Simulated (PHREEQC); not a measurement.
Solution (25 °C): 40 mmol/kgw SrCl2, 0.7 mmol/kgw Na2SO4 and 3 mmol/kgw KCl. Closed to the air; pH follows from the charge balance.

Computed with PHREEQC (ion-association model, phreeqc.dat).

```tsv
quantity	before	after
pH	6.97	5.95
ionic strength (mol/kgw)	0.124	0.136
SrOH+ (mol/kgw)	9.02e-9	8.49e-10
SI of Sylvite (KCl)	-4.75	-4.80
```

Task: Which change was made?
A) Na2SO4 from 0.0007 to 0.0014 mol/kgw
B) KCl from 0.003 to 0.006 mol/kgw
C) temperature from 25 to 10 °C
D) 0.0096 mol/kgw CdBr2 added
E) diluted 2-fold with water

Result: D, 0.0096 mol/kgw CdBr2 added

Precipitation was switched off in this run. Some of these states are supersaturated (in Celestite, for instance).
